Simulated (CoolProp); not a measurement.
The fluid at 229.9 K and 0.26 MPa is compressed adiabatically to 0.891 MPa with isentropic efficiency 1. The same conditions are run with several fluids, on thermodynamics alone (safety and materials aside).

Model: reference Helmholtz-energy equation of state of each fluid (CHF3 (R23): Penoncello 2003; nitrogen: Span 2000; CH3F (R41): Lemmon 2006; normal hydrogen: Leachman 2009), in CoolProp.

Problem. Rank CHF3 (R23), nitrogen, CH3F (R41), normal hydrogen by work (kJ/kg), highest first.

Solution. normal hydrogen (1410), nitrogen (101), CH3F (R41) (75.2), CHF3 (R23) (35.4)

```json
[
 {"fluid": "CHF3 (R23)", "final temperature (K)": "288.8", "final density (kg/m³)": "28.2"},
 {"fluid": "nitrogen", "final temperature (K)": "327.3", "final density (kg/m³)": "9.17"},
 {"fluid": "CH3F (R41)", "final temperature (K)": "306.1", "final density (kg/m³)": "12.8"},
 {"fluid": "normal hydrogen", "final temperature (K)": "329.0", "final density (kg/m³)": "0.653"}
]
```
